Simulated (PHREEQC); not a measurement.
PHREEQC input (ion-association model, phreeqc.dat):

```
SOLUTION 1
  temp 80
  units mol/kgw
  pH 7 charge
  F 0.0096
  N(-3) 0.0066
  P 0.27
END
```

Output:

```
Initial solution 1.

-----------------------------Solution composition------------------------------

	Elements           Molality       Moles

	F                 9.600e-03   9.600e-03
	N(-3)             6.600e-03   6.600e-03
	P                 2.700e-01   2.700e-01

----------------------------Description of solution----------------------------

                                       pH  =   1.554      Charge balance
                                       pe  =   4.000
    Specific Conductance (µS/cm,  80°C)  = 28936
                        Density (g/cm³)  =   0.98552
                               Volume (L)  =   1.04185
                        Activity of water  =   0.995
                 Ionic strength (mol/kgw)  =   3.949e-02
                       Mass of water (kg)  =   1.000e+00
                 Total alkalinity (eq/kg)  =  -2.730e-01
                       Temperature (°C)  =  80.00
                  Electrical balance (eq)  =   9.321e-17
 Percent error, 100*(Cat-|An|)/(Cat+|An|)  =   0.00
                               Iterations  =  11
                                  Total H  = 1.118518e+02
                                  Total O  = 5.658622e+01

----------------------------Distribution of species----------------------------

                                               Log       Log       Log    mole V
   Species          Molality    Activity  Molality  Activity     Gamma  cm³/mol

   H+              3.289e-02   2.795e-02    -1.483    -1.554    -0.071      0.00
   OH-             1.134e-11   9.174e-12   -10.946   -11.037    -0.092     -4.35
   H2O             5.551e+01   9.946e-01     1.744    -0.002     0.000     18.54
F             9.600e-03
   HF              9.497e-03   9.584e-03    -2.022    -2.018     0.004     13.90
   F-              9.543e-05   7.724e-05    -4.020    -4.112    -0.092     -2.42
   HF2-            3.884e-06   3.172e-06    -5.411    -5.499    -0.088     22.53
H(0)          6.901e-15
   H2              3.451e-15   3.482e-15   -14.462   -14.458     0.004     28.57
N(-3)         6.600e-03
   NH4+            6.600e-03   5.277e-03    -2.180    -2.278    -0.097     18.10
   NH3             2.766e-09   2.791e-09    -8.558    -8.554     0.004     24.35
O(0)          0.000e+00
   O2              0.000e+00   0.000e+00   -48.487   -48.483     0.004     33.17
P             2.700e-01
   H3PO4           2.306e-01   2.327e-01    -0.637    -0.633     0.004     49.08
   H2PO4-          3.939e-02   3.252e-02    -1.405    -1.488    -0.083     31.67
   HPO4-2          2.049e-07   9.371e-08    -6.688    -7.028    -0.340      3.78
   PO4-3           2.441e-17   3.823e-18   -16.612   -17.418    -0.805    -28.67

------------------------------Saturation indices-------------------------------

  Phase               SI** log IAP   log K(353 K,   1 atm)

  H2(g)           -11.33    -14.46   -3.13  H2
  H2O(g)           -0.34     -0.00    0.33  H2O
  NH3(g)           -9.41     -8.55    0.86  NH3
  O2(g)           -45.38    -48.48   -3.11  O2

**For a gas, SI = log10(fugacity). Fugacity = pressure * phi / 1 atm.
  For ideal gases, phi = 1.
```

This is a speciation only: nothing precipitates in the calculation. At this temperature some constants are extrapolated from 25 °C, and those without enthalpy data are left unchanged. Rows of some solids may be left out of the saturation table. The pe isn't typed and stays at its default of 4, so the indices of metals, sulfur and redox gases mean little. Solids whose constants lack an enthalpy keep their 25 °C log K in the table.
